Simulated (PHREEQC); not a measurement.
PHREEQC input (ion-association model, phreeqc.dat):

```
SOLUTION 1
  temp 25
  units mol/kgw
  pH 7 charge
  F 0.0722
  Si 0.0017
  N(-3) 0.0034
  P 0.34
  Cl 0.25
END
```

Output:

```
Initial solution 1.

-----------------------------Solution composition------------------------------

	Elements           Molality       Moles

	Cl                2.500e-01   2.500e-01
	F                 7.220e-02   7.220e-02
	N(-3)             3.400e-03   3.400e-03
	P                 3.400e-01   3.400e-01
	Si                1.700e-03   1.700e-03

----------------------------Description of solution----------------------------

                                       pH  =   0.680      Charge balance
                                       pe  =   4.000
    Specific Conductance (µS/cm,  25°C)  = 86302
                        Density (g/cm³)  =   1.01909
                               Volume (L)  =   1.02442
                        Activity of water  =   0.984
                 Ionic strength (mol/kgw)  =   2.709e-01
                       Mass of water (kg)  =   1.000e+00
                 Total alkalinity (eq/kg)  =  -6.588e-01
                       Temperature (°C)  =  25.00
                  Electrical balance (eq)  =  -5.204e-18
 Percent error, 100*(Cat-|An|)/(Cat+|An|)  =  -0.00
                               Iterations  =  17
                                  Total H  = 1.123580e+02
                                  Total O  = 5.686622e+01

----------------------------Distribution of species----------------------------

                                               Log       Log       Log    mole V
   Species          Molality    Activity  Molality  Activity     Gamma  cm³/mol

   H+              2.658e-01   2.089e-01    -0.575    -0.680    -0.105      0.00
   OH-             6.990e-14   4.768e-14   -13.156   -13.322    -0.166     -3.35
   H2O             5.551e+01   9.843e-01     1.744    -0.007     0.000     18.07
Cl            2.500e-01
   Cl-             2.500e-01   1.733e-01    -0.602    -0.761    -0.159     18.52
F             7.220e-02
   HF              6.155e-02   6.551e-02    -1.211    -1.184     0.027     12.50
   SiF6-2          1.700e-03   4.550e-04    -2.770    -3.342    -0.572     44.42
   F-              3.065e-04   2.091e-04    -3.514    -3.680    -0.166     -0.86
   HF2-            7.141e-05   5.255e-05    -4.146    -4.279    -0.133     22.52
H(0)          5.807e-13
   H2              2.904e-13   3.090e-13   -12.537   -12.510     0.027     28.61
N(-3)         3.400e-03
   NH4+            3.400e-03   2.216e-03    -2.469    -2.654    -0.186     18.29
   NH3             5.678e-12   6.043e-12   -11.246   -11.219     0.027     24.42
O(0)          0.000e+00
   O2              0.000e+00   0.000e+00   -67.401   -67.374     0.027     30.40
P             3.400e-01
   H3PO4           3.246e-01   3.455e-01    -0.489    -0.462     0.027     47.41
   H2PO4-          1.543e-02   1.123e-02    -1.812    -1.950    -0.138     33.98
   HPO4-2          1.247e-08   3.337e-09    -7.904    -8.477    -0.572      8.56
   PO4-3           1.889e-19   7.201e-21   -18.724   -20.143    -1.419    -19.36
Si            1.700e-03
   SiF6-2          1.700e-03   4.550e-04    -2.770    -3.342    -0.572     44.42
   H4SiO4          1.666e-09   1.773e-09    -8.778    -8.751     0.027     52.08
   H3SiO4-         1.799e-18   1.251e-18   -17.745   -17.903    -0.158     28.43
   H2SiO4-2        1.452e-30   4.073e-31   -29.838   -30.390    -0.552     (0)

------------------------------Saturation indices-------------------------------

  Phase               SI** log IAP   log K(298 K,   1 atm)

  Chalcedony       -5.19     -8.74   -3.55  SiO2
  H2(g)            -9.41    -12.51   -3.10  H2
  H2O(g)           -1.51     -0.01    1.50  H2O
  NH3(g)          -13.01    -11.22    1.80  NH3
  O2(g)           -64.48    -67.37   -2.89  O2
  Quartz           -4.76     -8.74   -3.98  SiO2
  SiO2(a)          -6.03     -8.74   -2.71  SiO2

**For a gas, SI = log10(fugacity). Fugacity = pressure * phi / 1 atm.
  For ideal gases, phi = 1.
```

No solid was allowed to form. Species that the database lacks are ignored. SiF6-2 is the database's only silicon fluoride. Rows of some solids may be left out of the saturation table. The pe isn't typed and stays at its default of 4, so the indices of metals, sulfur and redox gases mean little.
